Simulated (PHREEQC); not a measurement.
Part of a PHREEQC output (ion-association model, wateq4f.dat) (species under 1e-09 mol/kgw left out):

```
Initial solution 1.

-----------------------------Solution composition------------------------------

	Elements           Molality       Moles

	Cl                1.682e-01   1.682e-01
	Cu(2)             4.100e-03   4.100e-03
	Na                1.600e-01   1.600e-01
	S(6)              1.500e-02   1.500e-02

----------------------------Description of solution----------------------------

                                       pH  =   1.710      Charge balance
                                       pe  =   4.000
                        Activity of water  =   0.994
                 Ionic strength (mol/kgw)  =   2.001e-01
                       Mass of water (kg)  =   1.000e+00
                 Total alkalinity (eq/kg)  =  -3.000e-02
                       Temperature (°C)  =  25.00
                  Electrical balance (eq)  =   5.031e-16
 Percent error, 100*(Cat-|An|)/(Cat+|An|)  =   0.00
                               Iterations  =   9
                                  Total H  = 1.110424e+02
                                  Total O  = 5.556622e+01

----------------------------Distribution of species----------------------------

                                               Log       Log       Log    mole V
   Species          Molality    Activity  Molality  Activity     Gamma  cm³/mol

   H+              2.444e-02   1.949e-02    -1.612    -1.710    -0.098      0.00
   H2O             5.551e+01   9.937e-01     1.744    -0.003     0.000     18.07
Cl            1.682e-01
   Cl-             1.677e-01   1.194e-01    -0.775    -0.923    -0.148     (0)
   CuCl+           4.656e-04   3.344e-04    -3.332    -3.476    -0.144     (0)
   CuCl2           2.047e-05   2.144e-05    -4.689    -4.669     0.020     (0)
   CuCl3-          1.264e-08   9.079e-09    -7.898    -8.042    -0.144     (0)
Cu(2)         4.100e-03
   Cu+2            3.180e-03   1.041e-03    -2.498    -2.983    -0.485     (0)
   CuCl+           4.656e-04   3.344e-04    -3.332    -3.476    -0.144     (0)
   CuSO4           4.341e-04   4.545e-04    -3.362    -3.342     0.020     (0)
   CuCl2           2.047e-05   2.144e-05    -4.689    -4.669     0.020     (0)
   CuCl3-          1.264e-08   9.079e-09    -7.898    -8.042    -0.144     (0)
Na            1.600e-01
   Na+             1.583e-01   1.177e-01    -0.800    -0.929    -0.129     (0)
   NaSO4-          1.691e-03   1.262e-03    -2.772    -2.899    -0.127     (0)
S(6)          1.500e-02
   SO4-2           7.315e-03   2.139e-03    -2.136    -2.670    -0.534     (0)
   HSO4-           5.560e-03   4.053e-03    -2.255    -2.392    -0.137     (0)
   NaSO4-          1.691e-03   1.262e-03    -2.772    -2.899    -0.127     (0)
   CuSO4           4.341e-04   4.545e-04    -3.362    -3.342     0.020     (0)

------------------------------Saturation indices-------------------------------

  Phase               SI** log IAP   log K(298 K,   1 atm)

  Antlerite       -13.08     -4.79    8.29  Cu3(OH)4SO4
  Atacamite        -9.11     -1.77    7.34  Cu2(OH)3Cl
  Brochantite     -19.70     -4.36   15.34  Cu4(OH)6SO4
  Chalcanthite     -3.03     -5.67   -2.64  CuSO4:5H2O
  Cu(OH)2          -8.21      0.43    8.64  Cu(OH)2
  CuOCuSO4        -16.75     -5.22   11.53  CuO:CuSO4
  CuSO4            -8.66     -5.65    3.01  CuSO4
  H2(g)           -11.42    -14.57   -3.15  H2
  H2O(g)           -1.51     -0.00    1.51  H2O
  Halite           -3.43     -1.85    1.58  NaCl
  Langite         -21.15     -4.36   16.79  Cu4(OH)6SO4:H2O
  Melanothallite   -8.56     -4.83    3.73  CuCl2
  Mirabilite       -3.44     -4.56   -1.11  Na2SO4:10H2O
  O2(g)           -60.35    -63.24   -2.89  O2
  Tenorite         -7.19      0.43    7.62  CuO
  Thenardite       -4.35     -4.53   -0.18  Na2SO4

**For a gas, SI = log10(fugacity). Fugacity = pressure * phi / 1 atm.
  For ideal gases, phi = 1.
```

Task: What share of the Na does its main species hold, and what mean charge does dissolved Na carry?

Result: Na+ holds 99 % of the Na; over all its species the charge per Na is 0.98.

This is a speciation only: nothing precipitates in the calculation. Complexes and solids missing from the database can't appear. Rows of some solids may be left out of the saturation table. The pe isn't typed and stays at its default of 4, so the indices of metals, sulfur and redox gases mean little.
